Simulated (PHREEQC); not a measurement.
**Acid mine or pickling water: an equilibrium model**

Model water analysis in mmol/kgw, 25 °C, pH 2.54, pe 10.3:

| constituent | mmol/kgw |
|---|---|
| Na | 1.3 |
| K | 3.2 |
| Ca | 12 |
| Mg | 1.56 |
| Cl | 3.42 |
| S(6) | 16.4 |
| Ba | 0.02 |

Valence states are taken as typed.

All values are PHREEQC results (ion-association model, wateq4f.dat), not measurements.

Each row changes one thing in this solution. No solid was allowed to form.

```csv
case,ionic strength (mol/kgw),SO4-2 (mol/kgw),Ca+2 (mol/kgw),CaSO4 (mol/kgw),K+ (mol/kgw),HSO4- (mol/kgw),SI of Gypsum (CaSO4:2H2O),SI of Halite (NaCl)
as made,0.0452,0.0102,0.00814,0.00378,0.00310,0.00164,-0.14,-7.11
K from 3.2 to 6.4 mmol/kgw,0.0469,0.0102,0.00820,0.00372,0.00619,0.00163,-0.14,-7.11
all concentrations times 3 at the same typed pH,0.118,0.0276,0.0209,0.0147,0.00901,0.00356,+0.46,-6.23
temperature from 25 to 45 °C at the same typed pH,0.0430,0.00919,0.00800,0.00389,0.00307,0.00235,-0.17,-7.16
```

Some of these states are supersaturated (in Barite, Gypsum, for instance). Away from 25 °C the constants follow the database's enthalpies or fits; those with neither stay at their 25 °C values.
